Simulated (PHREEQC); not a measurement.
Part of a PHREEQC output (ion-association model, phreeqc.dat) (species under 1e-09 mol/kgw left out):

```
Initial solution 1.

-----------------------------Solution composition------------------------------

	Elements           Molality       Moles

	Ca                2.900e-03   2.900e-03
	Cl                1.020e-02   1.020e-02
	Cu(2)             6.150e-05   6.150e-05
	K                 7.800e-04   7.800e-04
	Mg                8.000e-03   8.000e-03
	Na                8.310e-03   8.310e-03
	S(6)              1.430e-02   1.430e-02

----------------------------Description of solution----------------------------

                                       pH  =   2.410
                                       pe  =  11.700
    Specific Conductance (µS/cm,  25°C)  = 4278
                        Density (g/cm³)  =   0.99905
                               Volume (L)  =   1.00323
                        Activity of water  =   0.999
                 Ionic strength (mol/kgw)  =   4.565e-02
                       Mass of water (kg)  =   1.000e+00
                 Total alkalinity (eq/kg)  =  -6.471e-03
                       Temperature (°C)  =  25.00
                  Electrical balance (eq)  =  -1.316e-03
 Percent error, 100*(Cat-|An|)/(Cat+|An|)  =  -2.25
                               Iterations  =   5
                                  Total H  = 1.110189e+02
                                  Total O  = 5.556342e+01

----------------------------Distribution of species----------------------------

                                               Log       Log       Log    mole V
   Species          Molality    Activity  Molality  Activity     Gamma  cm³/mol

   H+              4.537e-03   3.890e-03    -2.343    -2.410    -0.067      0.00
   H2O             5.551e+01   9.992e-01     1.744    -0.000     0.000     18.07
Ca            2.900e-03
   Ca+2            2.122e-03   1.027e-03    -2.673    -2.988    -0.315    -17.64
   CaSO4           7.544e-04   7.624e-04    -3.122    -3.118     0.005      7.50
   CaHSO4+         2.359e-05   1.950e-05    -4.627    -4.710    -0.083     (0)
Cl            1.020e-02
   Cl-             1.020e-02   8.366e-03    -1.991    -2.077    -0.086     18.24
   CuCl+           5.814e-07   4.780e-07    -6.235    -6.321    -0.085      0.82
   CuCl2           2.125e-09   2.147e-09    -8.673    -8.668     0.005     31.02
Cu(2)         6.150e-05
   Cu+2            4.302e-05   2.123e-05    -4.366    -4.673    -0.307    -26.14
   CuSO4           1.790e-05   1.809e-05    -4.747    -4.743     0.005     13.09
   CuCl+           5.814e-07   4.780e-07    -6.235    -6.321    -0.085      0.82
   CuCl2           2.125e-09   2.147e-09    -8.673    -8.668     0.005     31.02
K             7.800e-04
   K+              7.582e-04   6.208e-04    -3.120    -3.207    -0.087      9.16
   KSO4-           2.184e-05   1.821e-05    -4.661    -4.740    -0.079     34.28
Mg            8.000e-03
   Mg+2            5.408e-03   2.677e-03    -2.267    -2.572    -0.305    -21.34
   MgSO4           2.592e-03   2.619e-03    -2.586    -2.582     0.005      5.84
Na            8.310e-03
   Na+             8.140e-03   6.756e-03    -2.089    -2.170    -0.081     -1.22
   NaSO4-          1.695e-04   1.413e-04    -3.771    -3.850    -0.079     15.35
S(6)          1.430e-02
   SO4-2           8.810e-03   4.174e-03    -2.055    -2.379    -0.324     15.20
   MgSO4           2.592e-03   2.619e-03    -2.586    -2.582     0.005      5.84
   HSO4-           1.910e-03   1.579e-03    -2.719    -2.802    -0.083     40.44
   CaSO4           7.544e-04   7.624e-04    -3.122    -3.118     0.005      7.50
   NaSO4-          1.695e-04   1.413e-04    -3.771    -3.850    -0.079     15.35
   CaHSO4+         2.359e-05   1.950e-05    -4.627    -4.710    -0.083     (0)
   KSO4-           2.184e-05   1.821e-05    -4.661    -4.740    -0.079     34.28
   CuSO4           1.790e-05   1.809e-05    -4.747    -4.743     0.005     13.09

------------------------------Saturation indices-------------------------------

  Phase               SI** log IAP   log K(298 K,   1 atm)

  Gypsum           -0.79     -5.37   -4.58  CaSO4:2H2O
  H2(g)           -28.27    -31.37   -3.10  H2
  H2O(g)           -1.50     -0.00    1.50  H2O
  Halite           -5.82     -4.25    1.57  NaCl
  O2(g)           -26.75    -29.64   -2.89  O2
  Sylvite          -6.18     -5.28    0.90  KCl

**For a gas, SI = log10(fugacity). Fugacity = pressure * phi / 1 atm.
  For ideal gases, phi = 1.
```

What share of the Mg does its main species hold, and what mean charge does dissolved Mg carry?

Mg+2 holds 68 % of the Mg; over all its species the charge per Mg is 1.35.

No solid was allowed to form. Rows of some solids may be left out of the saturation table.
